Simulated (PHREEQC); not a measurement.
**Leach liquor (model solution)**

Dissolve 1.3 mmol/kgw HCl and 97 mmol/kgw Al2(SO4)3 at 25 °C. Closed to the air; pH follows from the charge balance.

Model: ion-association model, phreeqc.dat, run in PHREEQC.

Give the saturation index SI = log(IAP/K) of Gibbsite (Al(OH)3), Al(OH)3(a) (Al(OH)3), before anything precipitates. Which could form?

Gibbsite -0.80; Al(OH)3(a) -3.49. All of them are undersaturated. (pH 3.35.)

A positive SI says that a solid can form, not how fast.
